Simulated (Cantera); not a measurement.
**Dilute partial oxidation**

A perfectly stirred reactor is fed with C₂H₄ : O₂ : N₂ = 0.0027 : 0.0023 : 1 (molar parts), equivalence ratio 3.5, at 16.8 atm; it is held at 1098 K, and followed from long to short residence time.

Cantera simulation using GRI-Mech 3.0 (53 species, 325 reactions); the numbers are that mechanism's predictions, not measurements. GRI-Mech 3.0 was tuned for natural gas; its chemistry of ethylene as a main component is partial and can be far from experiment. The pressure lies above the range GRI-Mech 3.0 was tuned for (to about 10 atm).

| τ (s) | x C₂H₄ | x O₂ | x H₂ | x CH₃ | x CH₂ |
|---|---|---|---|---|---|
| 4.2 | 0.000647 | 4.11e-5 | 0.00144 | 1.95e-7 | 3.47e-11 |
| 1.5 | 0.000749 | 7.04e-5 | 0.00137 | 3.00e-7 | 7.11e-11 |
| 0.53 | 0.000881 | 0.000122 | 0.00125 | 4.56e-7 | 1.40e-10 |
| 0.19 | 0.00103 | 0.000210 | 0.00110 | 6.76e-7 | 2.62e-10 |
| 0.068 | 0.00120 | 0.000350 | 0.000927 | 9.84e-7 | 4.94e-10 |
| 0.024 | 0.00138 | 0.000561 | 0.000739 | 1.41e-6 | 9.50e-10 |
| 0.0086 | 0.00158 | 0.000843 | 0.000553 | 1.96e-6 | 1.79e-9 |
| 0.0031 | 0.00182 | 0.00119 | 0.000376 | 2.59e-6 | 3.13e-9 |
| 0.0011 | 0.00209 | 0.00158 | 0.000215 | 3.20e-6 | 4.75e-9 |
x: mole fraction; the columns are a selection and need not sum to one.
